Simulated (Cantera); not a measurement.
Premixed flame

A freely propagating, adiabatic, planar premixed flame of C2H4 : O2 : N2 = 1 : 4.17 : 15.7 (molar parts), unburnt at 548 K and 825 Torr; mixture-averaged transport, grid criteria slope 0.08 and curve 0.16, no radiation.

Detailed kinetics in Cantera: GRI-Mech 3.0 (53 species, 325 reactions). GRI-Mech 3.0 was tuned for natural gas; its chemistry of ethylene as a main component is partial and can be far from experiment. Burning velocities carry a grid error of a few per cent, more on coarse grids.

```tsv
z (mm)	T (K)	u (m/s)	x C2H4	x O2	x CH2CO	x O	x HCO	x CO
-0.781	548	1.56	0.0479	0.200	<1e-8	<1e-8	<1e-8	5.67e-7
-0.520	548	1.56	0.0479	0.200	5.19e-8	<1e-8	<1e-8	1.55e-5
-0.390	550	1.57	0.0478	0.199	3.28e-7	<1e-8	<1e-8	7.29e-5
-0.260	565	1.62	0.0475	0.198	5.64e-6	1.83e-8	<1e-8	0.000664
-0.130	761	2.20	0.0414	0.182	0.000235	4.51e-6	1.37e-6	0.00978
-0.0651	1116	3.26	0.0262	0.152	0.00127	0.000102	2.81e-5	0.0292
0	1492	4.41	0.00777	0.114	0.00198	0.00102	7.97e-5	0.0518
0.0651	1685	5.00	0.000732	0.0896	0.000678	0.00395	3.43e-5	0.0577
0.130	1748	5.18	2.80e-5	0.0786	8.68e-5	0.00681	3.71e-6	0.0506
0.260	1814	5.34	2.72e-8	0.0700	6.53e-7	0.00844	7.81e-8	0.0364
0.520	1903	5.56	<1e-8	0.0641	<1e-8	0.00792	3.07e-8	0.0236
1.04	2000	5.81	<1e-8	0.0608	<1e-8	0.00587	1.26e-8	0.0166
2.08	2087	6.02	<1e-8	0.0587	<1e-8	0.00360	<1e-8	0.0116
```
x: mole fraction of selected species; z is measured from the peak of heat release.

The laminar burning velocity comes out as 156 cm/s and the thermal thickness is 0.260 mm. The peak x(CH2CO) is 0.00207. The peak x(O) is 0.00850 and the peak x(HCO) is 7.97e-5. The peak x(CO) is 0.0581.
